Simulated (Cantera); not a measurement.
Source: NASA polynomial tables (part measured, part estimated), evaluated in Cantera. Values are per mole of reaction as written; species without (g) are pure solids or liquids, kept so even where they would boil at 1 bar. VN, VO: taken at fixed stoichiometry.

3 O(g) + 2 VN ⇌ V2O3 + 2 N(g)

```
T (K)  ΔH° (kJ)  ΔS° (J/K)  ΔG° (kJ)  log10 K
-----  --------  ---------  --------  -------
300      -586.6     -152.9    -540.8    94.15
1100          ?          ?         ?        ?
1200     -578.5     -140.9    -409.4    17.82
1300          ?          ?         ?        ?
1400     -576.2     -139.1    -381.4    14.23
1500          ?          ?         ?        ?
1600     -573.4     -137.3    -353.8    11.55
```

### Question
Some entries are withheld; supply them.

### Answer

- 1100, ΔH° (kJ): -579.6
- 1100, ΔS° (J/K): -141.9
- 1100, ΔG° (kJ): -423.6
- 1100, log10 K: 20.11
- 1300, ΔH° (kJ): -577.4
- 1300, ΔS° (J/K): -140.0
- 1300, ΔG° (kJ): -395.4
- 1300, log10 K: 15.89
- 1500, ΔH° (kJ): -574.9
- 1500, ΔS° (J/K): -138.2
- 1500, ΔG° (kJ): -367.5
- 1500, log10 K: 12.80
